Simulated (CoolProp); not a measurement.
The fluid at 358.56 K and 0.793 MPa is throttled through a valve to 0.0508 MPa with no heat exchange. The same conditions are run with several fluids, on thermodynamics alone (safety and materials aside).

Model: reference Helmholtz-energy equation of state of each fluid (R1336mzz(E): Akasaka 2023; R1234yf: Lemmon 2022; propylene: Lemmon 2013; isobutane: Bücker 2006; propane: Lemmon 2009), in CoolProp.

```tsv
fluid	temperature change (K)	final density (kg/m³)
R1336mzz(E)	-12.9	2.93
R1234yf	-8.3	2.00
propylene	…	…
isobutane	-10.2	1.03
propane	…	…
```

Question: What belongs in the gaps?

Answer: 
- propylene, temperature change (K): -7.9
- propylene, final density (kg/m³): 0.736
- propane, temperature change (K): -7.8
- propane, final density (kg/m³): 0.772
